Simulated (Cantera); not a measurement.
Standard-state values (1 bar) from the NASA 1993 polynomials, evaluated with Cantera. Values are per mole of reaction as written; species without (g) are pure solids or liquids, kept so even where they would boil at 1 bar.

Problem. Between 375 and 725 K, where is each reaction favourable under standard conditions?
- 8 H(g) + 2 CsCl + N₂(g) = 2 NH₄Cl + 2 Cs(g)
- 4 NH₃(g) + 3 CsCl = 3 NH₄Cl + N(g) + 3 Cs(g)

Solution. 
- 8 H(g) + 2 CsCl + N₂(g) = 2 NH₄Cl + 2 Cs(g): ΔG° is -1045 kJ at 375 K and -765 kJ at 725 K; it stays negative (K > 1). ΔH° is -1356 kJ and ΔS° -815 J/K at 725 K.
- 4 NH₃(g) + 3 CsCl = 3 NH₄Cl + N(g) + 3 Cs(g): ΔG° is 1311 kJ at 375 K and 1332 kJ at 725 K; it stays positive (K < 1). ΔH° is 1301 kJ and ΔS° -43 J/K at 725 K.
